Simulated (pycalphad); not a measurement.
Phase fractions of Ti-4.15Si-1.14Mn (at.%)

CALPHAD calculation (pycalphad, COST 507 light-alloy database (1999)), 1 atm. The database dates from 1999; later assessments differ in places, in temperatures and in the compounds included. Not assessed as a whole: an extrapolation from subsystems, which can miss ternary compounds. Phase fractions are per mole of atoms. Kinetics are ignored, which matters at the lower temperatures.

```json
[
 {"T (°C)": "1607", "liquid": "1.000", "bcc": "-", "SI3TI5": "-", "SITI3": "-", "hcp": "-", "ALPHA_TIMN": "-"},
 {"T (°C)": "1527", "liquid": "0.584", "bcc": "0.416", "SI3TI5": "-", "SITI3": "-", "hcp": "-", "ALPHA_TIMN": "-"},
 {"T (°C)": "1447", "liquid": "0.311", "bcc": "0.689", "SI3TI5": "-", "SITI3": "-", "hcp": "-", "ALPHA_TIMN": "-"},
 {"T (°C)": "1367", "liquid": "[?]", "bcc": "[?]", "SI3TI5": "-", "SITI3": "-", "hcp": "-", "ALPHA_TIMN": "-"},
 {"T (°C)": "1247", "liquid": "-", "bcc": "1.000", "SI3TI5": "-", "SITI3": "-", "hcp": "-", "ALPHA_TIMN": "-"},
 {"T (°C)": "1167", "liquid": "-", "bcc": "0.989", "SI3TI5": "0.011", "SITI3": "-", "hcp": "-", "ALPHA_TIMN": "-"},
 {"T (°C)": "1087", "liquid": "-", "bcc": "0.950", "SI3TI5": "-", "SITI3": "0.050", "hcp": "-", "ALPHA_TIMN": "-"},
 {"T (°C)": "1007", "liquid": "-", "bcc": "0.919", "SI3TI5": "-", "SITI3": "0.081", "hcp": "-", "ALPHA_TIMN": "-"},
 {"T (°C)": "927", "liquid": "-", "bcc": "0.894", "SI3TI5": "-", "SITI3": "0.106", "hcp": "-", "ALPHA_TIMN": "-"},
 {"T (°C)": "847", "liquid": "-", "bcc": "0.875", "SI3TI5": "-", "SITI3": "0.125", "hcp": "-", "ALPHA_TIMN": "-"},
 {"T (°C)": "767", "liquid": "-", "bcc": "0.188", "SI3TI5": "-", "SITI3": "0.147", "hcp": "0.666", "ALPHA_TIMN": "-"},
 {"T (°C)": "687", "liquid": "-", "bcc": "0.087", "SI3TI5": "-", "SITI3": "0.150", "hcp": "0.763", "ALPHA_TIMN": "-"},
 {"T (°C)": "607", "liquid": "-", "bcc": "0.057", "SI3TI5": "-", "SITI3": "0.152", "hcp": "0.791", "ALPHA_TIMN": "-"},
 {"T (°C)": "527", "liquid": "-", "bcc": "-", "SI3TI5": "-", "SITI3": "[?]", "hcp": "[?]", "ALPHA_TIMN": "[?]"},
 {"T (°C)": "447", "liquid": "-", "bcc": "-", "SI3TI5": "-", "SITI3": "0.155", "hcp": "0.825", "ALPHA_TIMN": "0.020"},
 {"T (°C)": "367", "liquid": "-", "bcc": "-", "SI3TI5": "-", "SITI3": "0.156", "hcp": "0.823", "ALPHA_TIMN": "0.021"},
 {"T (°C)": "287", "liquid": "-", "bcc": "-", "SI3TI5": "-", "SITI3": "0.157", "hcp": "0.820", "ALPHA_TIMN": "0.022"}
]
```

**Question.** What belongs in the gaps?

**Answer.** 
- 1367, liquid: 0.076
- 1367, bcc: 0.924
- 527, SITI3: 0.154
- 527, hcp: 0.829
- 527, ALPHA_TIMN: 0.017

Database names, with the compositions (at.%) that they take in these runs: SI3TI5: Ti 64 Si 36; SITI3: Ti 75 Si 25; ALPHA_TIMN: Ti 50 Mn 50.
